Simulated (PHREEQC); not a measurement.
PHREEQC input (ion-association model, phreeqc.dat):

```
SOLUTION_MASTER_SPECIES
  Tma  Tma+  0  Tma  74.145  # tetramethylammonium, taken as a free cation
SOLUTION_SPECIES
  Tma+ = Tma+
    -log_k 0
    -gamma 4.0 0
SOLUTION 1
  temp 80
  units mol/kgw
  pH 7 charge
  F 0.28054
  Tma 0.00054
  Si 0.015
END
```

Output (species under 1e-10 mol/kgw left out):

```
Initial solution 1.

-----------------------------Solution composition------------------------------

	Elements           Molality       Moles

	F                 2.805e-01   2.805e-01
	Si                1.500e-02   1.500e-02
	Tma               5.400e-04   5.400e-04

----------------------------Description of solution----------------------------

                                       pH  =   1.558      Charge balance
                                       pe  =   4.000
    Specific Conductance (µS/cm,  80°C)  = 25064
                        Density (g/cm³)  =   0.97455
                               Volume (L)  =   1.03229
                        Activity of water  =   0.996
                 Ionic strength (mol/kgw)  =   4.845e-02
                       Mass of water (kg)  =   1.000e+00
                 Total alkalinity (eq/kg)  =  -2.800e-01
                       Temperature (°C)  =  80.00
                  Electrical balance (eq)  =  -2.480e-12
 Percent error, 100*(Cat-|An|)/(Cat+|An|)  =  -0.00
                               Iterations  =   9
                                  Total H  = 1.112324e+02
                                  Total O  = 5.550622e+01

----------------------------Distribution of species----------------------------

                                               Log       Log       Log    mole V
   Species          Molality    Activity  Molality  Activity     Gamma  cm³/mol

   H+              3.291e-02   2.767e-02    -1.483    -1.558    -0.075      0.00
   H2O             5.551e+01   9.960e-01     1.744    -0.002     0.000     18.54
F             2.805e-01
   HF              1.856e-01   1.876e-01    -0.732    -0.727     0.005     13.90
   SiF6-2          1.500e-02   6.451e-03    -1.824    -2.190    -0.366     43.12
   F-              1.922e-03   1.527e-03    -2.716    -2.816    -0.100     -2.38
   HF2-            1.528e-03   1.228e-03    -2.816    -2.911    -0.095     22.56
Si            1.500e-02
   SiF6-2          1.500e-02   6.451e-03    -1.824    -2.190    -0.366     43.12
   H4SiO4          4.002e-08   4.047e-08    -7.398    -7.393     0.005     49.37
Tma           5.400e-04
   Tma+            5.400e-04   4.320e-04    -3.268    -3.364    -0.097     (0)

------------------------------Saturation indices-------------------------------

  Phase               SI** log IAP   log K(353 K,   1 atm)

  Chalcedony       -4.38     -7.39   -3.01  SiO2
  H2(g)           -11.34    -14.47   -3.13  H2
  H2O(g)           -0.34     -0.00    0.33  H2O
  O2(g)           -45.36    -48.46   -3.11  O2
  Quartz           -4.09     -7.39   -3.30  SiO2
  SiO2(a)          -5.06     -7.39   -2.33  SiO2

**For a gas, SI = log10(fugacity). Fugacity = pressure * phi / 1 atm.
  For ideal gases, phi = 1.
```

This is a speciation only: nothing precipitates in the calculation. (CH3)4N+ isn't in the database: it is added as a free cation with an ion size of 4 Å. Away from 25 °C the constants follow the database's enthalpies or fits; those with neither stay at their 25 °C values. SiF6-2 is the database's only silicon fluoride. Rows of some solids may be left out of the saturation table. The pe isn't typed and stays at its default of 4, so the indices of metals, sulfur and redox gases mean little. The printed conductance leaves out ions that have no diffusion coefficient in the database. Solids whose constants lack an enthalpy keep their 25 °C log K in the table.
